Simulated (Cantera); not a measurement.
Charge: 1 mol Pb, 17 mol NH3, 24 mol CO, held at 700 °C and 130000 Pa.

Equilibrium computed with Cantera from the NASA thermochemical tables; the gas is ideal and each condensed phase is pure. Candidate condensed phases: C, C6H6, C7H8, C8H18, H2O, Pb, PbO, PbO2, Pb3O4; 139 gas species. Kinetics and transport are ignored.

Base state: H2 0.391, CO 0.250, N2 0.174, CO2 0.0810, H2O 0.0788, CH4 0.0255, NH3 9.26e-5 (mole fractions); condensed: C(graphite) + Pb(l).

### Question
What changes in the equilibrium state with this change: temperature from 700 °C to 527 °C?

### Answer
| species | before | after |
|---|---|---|
| H2O | 0.0788 | 0.253 |
| H2 | 0.391 | 0.229 |
| N2 | 0.174 | 0.222 |
| CO | 0.250 | 0.0362 |
| CH4 | 0.0255 | 0.0917 |
| CO2 | 0.0810 | 0.169 |
| NH3 | 9.26e-5 | 0.000201 |
| C(graphite), mol | 6.57 | 12.6 |
| Pb(l), mol | 1.000 | 1.000 |

### Question
What changes in the equilibrium state with this change: Pb replaced by Fe?

### Answer
```tsv
species	before	after
H2	0.391	0.398
CO	0.250	0.244
N2	0.174	0.176
CO2	0.0810	0.0774
CH4	0.0255	0.0264
H2O	0.0788	0.0783
NH3	9.26e-5	9.57e-5
C(graphite), mol	6.57	7.23
Pb(l), mol	1.000	0
FeO(s), mol	0	1.00
```
The tables' stoichiometric FeO is somewhat more stable than real wüstite, so its field is too wide. FeO: taken at fixed stoichiometry. Further candidate phases: Fe, Fe(CO)5, FeO, Fe(OH)2, Fe(OH)3, Fe2O3, Fe3O4.

### Question
What changes in the equilibrium state with this change: pressure from 130000 Pa to 240000 Pa?

### Answer
```tsv
species	before	after
H2	0.391	0.360
CO	0.250	0.205
N2	0.174	0.183
H2O	0.0788	0.110
CH4	0.0255	0.0399
CO2	0.0810	0.101
NH3	9.26e-5	0.000155
C(graphite), mol	6.57	7.94
Pb(l), mol	1.000	1.000
```
